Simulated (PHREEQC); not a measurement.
Solution (25 °C): 0.17 mol Mg(NO3)2 per kg of water. Closed to the air; pH follows from the charge balance.

All values are PHREEQC results (ion-association model, wateq4f.dat), not measurements.

Each row changes one thing in this solution. No solid was allowed to form.

```csv
case,MgOH+ (mol/kgw),SI of Brucite (Mg(OH)2)
as made,5.54e-7,-5.46
temperature from 25 to 10 °C,2.73e-7,-5.89
temperature from 25 to 40 °C,1.05e-6,-5.06
diluted 10-fold with water,1.76e-7,-5.54
temperature from 25 to 50 °C,1.56e-6,-4.82
temperature from 25 to 30 °C,?,?
```

Problem. Complete the blanks.

Solution. 
- temperature from 25 to 30 °C, MgOH+ (mol/kgw): 6.91e-7
- temperature from 25 to 30 °C, SI of Brucite (Mg(OH)2): -5.32

Complexes and solids missing from the database can't appear. Constants without temperature data keep their 25 °C values here.
